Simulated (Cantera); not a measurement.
Feed: 1 mol TiO2, 1.8 mol CH4, 0.65 mol N2, held at 2600 K and 6.68 Torr.

Method: chemical equilibrium by Gibbs-energy minimisation in Cantera with the NASA 1993 tables (ideal gas, pure condensed phases). Kinetics and transport are ignored.

```csv
species,before,after
H2,0.333,0.642
CO,0.225,0.321
N2,0.0814,0.0374
H,0.235,2.55e-6
Ti,0.100,<1e-9
TiO,0.0250,<1e-9
CH4,<1e-9,3.07e-5
TiO2,2.39e-5,<1e-9
CO2,2.02e-6,2.00e-5
H2O,1.93e-5,5.85e-5
"TiN(s), mol",0,0.880
"Ti3O5(s), mol",0,0.0400
```
Gas species are given as mole fractions.

Problem. What was changed between the two runs?
A) N2 from 0.65 to 19 mol
B) temperature from 2600 K to 1223 K
C) pressure from 6.68 Torr to 100 Torr
D) temperature from 2600 K to 2000 K

Solution. B, temperature from 2600 K to 1223 K. Mutual solubility and eutectic melting of coexisting phases are not modelled. TiN: taken at fixed stoichiometry
